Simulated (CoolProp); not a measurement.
A single-stage vapour-compression cycle with R1123: evaporating at 264.15 K (dew point), condensing at 320.15 K (bubble point), superheat 2 K, subcooling 2 K, compressor efficiency 0.75, no pressure losses. Each further row changes one setting.

Model: reference Helmholtz-energy equation of state, Akasaka 2020, in CoolProp.

| case | cooling COP | pressure ratio | discharge temperature (K) | refrigerating effect (kJ/kg) | volumetric capacity (kJ/m³) |
|---|---|---|---|---|---|
| as stated | 2.08 | 4.28 | 345.5 | 94.1 | 3390 |
| evaporating temperature 269.15 K | [?] | 3.67 | [?] | 96.1 | 4050 |
| condensing temperature 315.15 K | 2.49 | 3.83 | 338.8 | 104 | 3760 |
| subcooling 7 K | [?] | 4.28 | 345.5 | [?] | [?] |
| superheat 12 K | [?] | 4.28 | 355.3 | 104 | 3510 |
| compressor efficiency 0.65 | 1.81 | 4.28 | 350.8 | 94.1 | 3390 |

Task: Complete the blanks.

Result: 
- evaporating temperature 269.15 K, cooling COP: 2.40
- evaporating temperature 269.15 K, discharge temperature (K): 343.2
- subcooling 7 K, cooling COP: 2.32
- subcooling 7 K, refrigerating effect (kJ/kg): 105
- subcooling 7 K, volumetric capacity (kJ/m³): 3790
- superheat 12 K, cooling COP: 2.14
